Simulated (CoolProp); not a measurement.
A single-stage vapour-compression cycle with the fluid: evaporating at 287.15 K (dew point), condensing at 315.15 K (bubble point), superheat 2 K, subcooling 0 K, compressor efficiency 0.6, no pressure losses. The same conditions are run with several fluids, on thermodynamics alone (safety and materials aside).

Computed with CoolProp (reference Helmholtz-energy equation of state of each fluid (R245fa: Akasaka 2015; isohexane: Lemmon 2006; n-perfluorobutane: Gao 2022; R507A: Lemmon 2003; 1-butene: Lemmon 2005; R1234ze(Z): Akasaka 2019)). Blends and air are pseudo-pure fits.

```
fluid              cooling COP  pressure ratio  discharge temperature (K)  refrigerating effect (kJ/kg)  volumetric capacity (kJ/m³)
-----------------  -----------  --------------  -------------------------  ----------------------------  ---------------------------
R245fa                    5.46            2.75                      326.1                           162                          914
isohexane                 5.53            3.11                      321.8                           295                          188
n-perfluorobutane         4.73            2.41                      315.1                          61.6                         1220
R507A                     4.66            2.07                      327.4                           107                         5250
1-butene                  5.47            2.30                      329.7                           310                         1630
R1234ze(Z)                5.52            2.58                      331.3                           178                         1070
```

The compression ends wet for: n-perfluorobutane.
